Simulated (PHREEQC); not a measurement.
PHREEQC input (ion-association model, phreeqc.dat):

```
SOLUTION 1
  temp 90
  units mmol/kgw
  pH 7 charge
  Cl 1.192
  Pb 0.56
  Na 0.072
  C(4) 1 CO2(g) -2
END
```

Output:

```
Initial solution 1.

-----------------------------Solution composition------------------------------

	Elements           Molality       Moles

	C(4)              1.219e-04   1.219e-04  Equilibrium with CO2(g)
	Cl                1.192e-03   1.192e-03
	Na                7.200e-05   7.200e-05
	Pb                5.600e-04   5.600e-04

----------------------------Description of solution----------------------------

                                       pH  =   5.058      Charge balance
                                       pe  =   4.000
    Specific Conductance (µS/cm,  90°C)  = 437
                        Density (g/cm³)  =   0.96545
                               Volume (L)  =   1.03596
                        Activity of water  =   1.000
                 Ionic strength (mol/kgw)  =   1.621e-03
                       Mass of water (kg)  =   1.000e+00
                 Total alkalinity (eq/kg)  =  -4.443e-15
                       Total CO2 (mol/kg)  =   1.219e-04
                       Temperature (°C)  =  90.00
                  Electrical balance (eq)  =  -7.537e-15
 Percent error, 100*(Cat-|An|)/(Cat+|An|)  =  -0.00
                               Iterations  =  10
                                  Total H  = 1.110125e+02
                                  Total O  = 5.550647e+01

----------------------------Distribution of species----------------------------

                                               Log       Log       Log    mole V
   Species          Molality    Activity  Molality  Activity     Gamma  cm³/mol

   H+              9.188e-06   8.755e-06    -5.037    -5.058    -0.021      0.00
   OH-             4.736e-08   4.497e-08    -7.325    -7.347    -0.022     -5.19
   H2O             5.551e+01   1.000e+00     1.744    -0.000     0.000     18.66
C(4)          1.219e-04
   CO2             1.141e-04   1.141e-04    -3.943    -3.943     0.000     38.10
   HCO3-           5.740e-06   5.457e-06    -5.241    -5.263    -0.022     25.19
   PbHCO3+         1.820e-06   1.728e-06    -5.740    -5.762    -0.022     (0)
   PbCO3           3.164e-07   3.165e-07    -6.500    -6.500     0.000     (0)
   (CO2)2          1.055e-09   1.056e-09    -8.977    -8.976     0.000     76.21
   NaHCO3          1.552e-10   1.552e-10    -9.809    -9.809     0.000      1.80
   CO3-2           5.591e-11   4.568e-11   -10.253   -10.340    -0.088    -11.30
   NaCO3-          9.041e-13   8.587e-13   -12.044   -12.066    -0.022     -1.80
   Pb(CO3)2-2      4.462e-14   3.631e-14   -13.350   -13.440    -0.089     (0)
Cl            1.192e-03
   Cl-             1.125e-03   1.068e-03    -2.949    -2.971    -0.022     16.84
   PbCl+           6.703e-05   6.367e-05    -4.174    -4.196    -0.022      9.06
   PbCl2           3.977e-08   3.978e-08    -7.400    -7.400     0.000     37.74
   PbCl3-          4.940e-11   4.692e-11   -10.306   -10.329    -0.022     69.11
   PbCl4-2         4.446e-14   3.618e-14   -13.352   -13.441    -0.089    103.85
H(0)          6.376e-22
   H2              3.188e-22   3.189e-22   -21.496   -21.496     0.000     28.57
Na            7.200e-05
   Na+             7.200e-05   6.842e-05    -4.143    -4.165    -0.022      0.21
   NaHCO3          1.552e-10   1.552e-10    -9.809    -9.809     0.000      1.80
   NaCO3-          9.041e-13   8.587e-13   -12.044   -12.066    -0.022     -1.80
   NaOH            3.076e-22   3.077e-22   -21.512   -21.512     0.000     (0)
O(0)          1.367e-32
   O2              6.836e-33   6.839e-33   -32.165   -32.165     0.000     33.54
Pb            5.600e-04
   Pb+2            4.898e-04   3.987e-04    -3.310    -3.399    -0.089    -17.16
   PbCl+           6.703e-05   6.367e-05    -4.174    -4.196    -0.022      9.06
   PbHCO3+         1.820e-06   1.728e-06    -5.740    -5.762    -0.022     (0)
   PbOH+           9.348e-07   8.879e-07    -6.029    -6.052    -0.022     (0)
   PbCO3           3.164e-07   3.165e-07    -6.500    -6.500     0.000     (0)
   PbCl2           3.977e-08   3.978e-08    -7.400    -7.400     0.000     37.74
   Pb2OH+3         1.260e-08   7.924e-09    -7.900    -8.101    -0.201     (0)
   Pb3(OH)4+2      5.235e-11   4.261e-11   -10.281   -10.370    -0.089     (0)
   PbCl3-          4.940e-11   4.692e-11   -10.306   -10.329    -0.022     69.11
   Pb(OH)2         3.944e-11   3.946e-11   -10.404   -10.404     0.000     (0)
   Pb(CO3)2-2      4.462e-14   3.631e-14   -13.350   -13.440    -0.089     (0)
   PbCl4-2         4.446e-14   3.618e-14   -13.352   -13.441    -0.089    103.85
   Pb(OH)3-        5.448e-17   5.174e-17   -16.264   -16.286    -0.022     (0)
   Pb(OH)4-2       1.664e-23   1.354e-23   -22.779   -22.868    -0.089     (0)

------------------------------Saturation indices-------------------------------

  Phase               SI** log IAP   log K(363 K,   1 atm)

  Cerussite        -1.25    -13.74  -12.49  PbCO3
  CO2(g)           -2.00     -3.94   -1.94  CO2	 Pressure   0.0 atm, phi 1.000
  H2(g)           -18.38    -21.50   -3.12  H2
  H2O(g)           -0.16     -0.00    0.16  H2O
  Halite           -8.75     -7.14    1.61  NaCl
  O2(g)           -29.05    -32.17   -3.11  O2
  Pb(OH)2           0.40      6.72    6.31  Pb(OH)2

**For a gas, SI = log10(fugacity). Fugacity = pressure * phi / 1 atm.
  For ideal gases, phi = 1.
```

Precipitation was switched off in this run. Examples of supersaturated solids here: Pb(OH)2. Others may be too. Constants without temperature data keep their 25 °C values here. Rows of some solids may be left out of the saturation table. The pe isn't typed and stays at its default of 4, so the indices of metals, sulfur and redox gases mean little. The printed conductance leaves out ions that have no diffusion coefficient in the database. Solids whose constants lack an enthalpy keep their 25 °C log K in the table.
